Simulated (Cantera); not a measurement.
**Stirred combustor or abatement burner**

A perfectly stirred reactor is fed with C₂H₄ : O₂ : N₂ : H₂ = 1 : 2.73 : 10.3 : 0.043 (molar parts), at 1.01 bar; it is adiabatic with a 325 K inlet, and is followed from long to short residence time, starting on the burning branch (τ in s: 0.11, 0.056, 0.028, 0.014, 0.0068, 0.0034, 0.0017, 0.00084, 0.00042, 0.00021, 0.0001, 5.1e-05).

Detailed kinetics in Cantera: GRI-Mech 3.0 (53 species, 325 reactions). GRI-Mech 3.0 was tuned for natural gas; its chemistry of ethylene as a main component is partial and can be far from experiment.

```csv
τ (s),T (K),x C₂H₄,x O₂,x HCO,x C₂H₂,x H₂,x NO₂
0.11,2387,8.27e-7,0.00334,3.16e-8,2.21e-6,0.00933,1.96e-7
0.056,2377,1.51e-6,0.00386,5.18e-8,3.65e-6,0.00958,1.78e-7
0.028,2359,2.70e-6,0.00470,9.21e-8,5.70e-6,0.01000,1.53e-7
0.014,2333,4.68e-6,0.00592,1.71e-7,8.37e-6,0.0106,1.23e-7
0.0068,2295,8.10e-6,0.00761,3.31e-7,1.20e-5,0.0115,9.09e-8
0.0034,2249,1.36e-5,0.00956,6.32e-7,1.70e-5,0.0126,6.29e-8
0.0017,2195,2.31e-5,0.0117,1.21e-6,2.45e-5,0.0139,4.18e-8
0.00084,2136,4.08e-5,0.0140,2.34e-6,3.73e-5,0.0151,2.76e-8
0.00042,2077,7.44e-5,0.0164,4.49e-6,5.97e-5,0.0162,1.88e-8
0.00021,2019,0.000143,0.0192,8.77e-6,0.000102,0.0171,1.32e-8
0.00010,1953,0.000315,0.0235,1.86e-5,0.000201,0.0179,9.10e-9
5.1e-5,1873,0.000770,0.0311,3.95e-5,0.000438,0.0188,6.21e-9
```
x: mole fraction; the columns are a selection and need not sum to one.
